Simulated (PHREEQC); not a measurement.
A made-up water analysis in mmol/kgw, 25 °C, pH 6.08, pe 8.3:

| constituent | mmol/kgw |
|---|---|
| Na | 0.0199 |
| K | 0.26 |
| Ca | 0.0493 |
| Mg | 0.0538 |
| Cl | 0.153 |
| S(6) | 0.138 |
| Alkalinity (meq/kgw) | 0.0757 |
| Ba | 7.56e-05 |
| Br | 0.00489 |
| Si | 0.000734 |

Valence states are taken as typed.

Equilibrium calculation in PHREEQC: ion-association model, wateq4f.dat.

Each row changes one thing in this solution. Precipitation was switched off in this run.

| case | CO2 (mol/kgw) | MgSO4 (mol/kgw) | CaSO4 (mol/kgw) | KSO4- (mol/kgw) | Ba+2 (mol/kgw) | CaHCO3+ (mol/kgw) | SI of Barite (BaSO4) | SI of Quartz (SiO2) |
|---|---|---|---|---|---|---|---|---|
| as made | 0.000139 | 1.31e-6 | 1.02e-6 | 2.19e-7 | 7.17e-8 | 4.17e-8 | -1.15 | -2.15 |
| pH from 6.08 to 5.58 at the same alkalinity | 0.000449 | 1.31e-6 | 1.02e-6 | 2.19e-7 | 7.17e-8 | 4.27e-8 | -1.15 | -2.15 |
| pH from 6.08 to 6.58 at the same alkalinity | 4.35e-5 | 1.31e-6 | 1.02e-6 | 2.19e-7 | 7.17e-8 | 4.13e-8 | -1.15 | -2.15 |
| temperature from 25 to 50 °C at the same typed pH | 0.000119 | 2.28e-6 | 1.24e-6 | 3.22e-7 | 7.18e-8 | 5.21e-8 | -1.45 | -2.49 |
| Ba from 7.56e-05 to 3.78e-05 mmol/kgw | 0.000139 | 1.31e-6 | 1.02e-6 | 2.19e-7 | 3.59e-8 | 4.17e-8 | -1.45 | -2.15 |

Constants without temperature data keep their 25 °C values here.
